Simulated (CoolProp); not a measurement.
CHF3 (R23) at 265.71 K and 0.589 MPa is throttled through a valve to 0.381 MPa with no heat exchange. Each further row changes one setting.

Values from CoolProp's reference Helmholtz-energy equation of state, Penoncello 2003.

```tsv
case	temperature change (K)	final density (kg/m³)
as stated	-3.9	12.9
outlet pressure 0.114 MPa	-9.2	3.80
outlet pressure 0.495 MPa	-1.8	16.8
```
